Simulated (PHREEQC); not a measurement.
Part of a PHREEQC output (ion-association model, wateq4f.dat) (species under 1e-09 mol/kgw left out):

```
Initial solution 1.

-----------------------------Solution composition------------------------------

	Elements           Molality       Moles

	C(4)              8.900e-06   8.900e-06
	Cs                2.500e-02   2.500e-02
	K                 6.000e-03   6.000e-03
	P                 2.000e-03   2.000e-03

----------------------------Description of solution----------------------------

                                       pH  =  11.151      Charge balance
                                       pe  =   4.000
                        Activity of water  =   0.999
                 Ionic strength (mol/kgw)  =   3.401e-02
                       Mass of water (kg)  =   1.000e+00
                 Total alkalinity (eq/kg)  =   2.900e-02
                       Total CO2 (mol/kg)  =   8.900e-06
                       Temperature (°C)  =  70.00
                  Electrical balance (eq)  =  -2.086e-14
 Percent error, 100*(Cat-|An|)/(Cat+|An|)  =  -0.00
                               Iterations  =   9
                                  Total H  = 1.110404e+02
                                  Total O  = 5.554072e+01

----------------------------Distribution of species----------------------------

                                               Log       Log       Log    mole V
   Species          Molality    Activity  Molality  Activity     Gamma  cm³/mol

   OH-             2.647e-02   2.179e-02    -1.577    -1.662    -0.085     (0)
   H2O             5.551e+01   9.990e-01     1.744    -0.000     0.000     18.43
C(4)          8.900e-06
   CO3-2           8.430e-06   4.144e-06    -5.074    -5.383    -0.308     (0)
   HCO3-           4.697e-07   3.933e-07    -6.328    -6.405    -0.077     (0)
Cs            2.500e-02
   Cs+             2.500e-02   2.074e-02    -1.602    -1.683    -0.081     (0)
K             6.000e-03
   K+              5.992e-03   4.937e-03    -2.222    -2.307    -0.084     (0)
   KHPO4-          8.262e-06   6.918e-06    -5.083    -5.160    -0.077     (0)
P             2.000e-03
   HPO4-2          1.482e-03   7.186e-04    -2.829    -3.144    -0.314     (0)
   PO4-3           5.100e-04   1.001e-04    -3.292    -3.999    -0.707     (0)
   KHPO4-          8.262e-06   6.918e-06    -5.083    -5.160    -0.077     (0)
   H2PO4-          7.847e-08   6.570e-08    -7.105    -7.182    -0.077     (0)

------------------------------Saturation indices-------------------------------

  Phase               SI** log IAP   log K(343 K,   1 atm)

  CO2(g)           -9.40    -11.25   -1.85  CO2
  H2(g)           -30.30    -33.62   -3.32  H2
  H2O(g)           -0.50     -0.00    0.50  H2O
  O2(g)            -9.43    -12.52   -3.09  O2

**For a gas, SI = log10(fugacity). Fugacity = pressure * phi / 1 atm.
  For ideal gases, phi = 1.
```

Question: What share of the C does its main species hold, and what mean charge does dissolved C carry?

Answer: CO3-2 holds 95 % of the C; over all its species the charge per C is -1.95.

This is a speciation only: nothing precipitates in the calculation. H3PO4, which wateq4f.dat lacks, is added to it with the constant of phreeqc.dat. At this temperature some constants are extrapolated from 25 °C, and those without enthalpy data are left unchanged. Rows of some solids may be left out of the saturation table. The pe isn't typed and stays at its default of 4, so the indices of metals, sulfur and redox gases mean little. Solids whose constants lack an enthalpy keep their 25 °C log K in the table.
